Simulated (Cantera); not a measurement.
## Stirred combustor or abatement burner

A perfectly stirred reactor is fed with CH₃OH : O₂ : N₂ = 1 : 1.07 : 4.03 (molar parts), at 6.70 bar; it is adiabatic with a 373 K inlet, and is followed from long to short residence time, starting on the burning branch (τ in s: 0.21, 0.068, 0.021, 0.0068, 0.0021, 0.00068, 0.00021, 6.8e-05, 2.2e-05).

Computed with Cantera and GRI-Mech 3.0 (53 species, 325 reactions). GRI-Mech 3.0 was tuned for natural gas; its chemistry of methanol as a main component is partial and can be far from experiment.

```
τ (s)    T (K)   x CH₃OH      x O₂      x OH    x CH₂O     x CH₄   x H₂O₂
-------  -----  --------  --------  --------  --------  --------  -------
0.21      2075   6.25e-7   2.09e-5  0.000184   6.58e-7   1.23e-5  3.79e-9
0.068     2074   1.42e-6   4.55e-5  0.000260   1.43e-6   1.42e-5  8.30e-9
0.021     2070   2.94e-6   9.43e-5  0.000421   2.86e-6   1.22e-5  2.15e-8
0.0068    2064   5.68e-6  0.000188  0.000685   5.39e-6   1.12e-5  5.27e-8
0.0021    2054   1.15e-5  0.000394   0.00111   1.06e-5   1.37e-5  1.21e-7
0.00068   2037   2.34e-5  0.000822   0.00166   2.13e-5   2.26e-5  2.37e-7
0.00021   2010   5.35e-5   0.00182   0.00231   4.73e-5   4.91e-5  4.38e-7
6.8e-5    1967  0.000137   0.00418   0.00275  0.000117  0.000129  7.89e-7
2.2e-5    1848  0.000613    0.0141   0.00194  0.000497  0.000536  2.57e-6
```
x: mole fraction; the columns are a selection and need not sum to one.
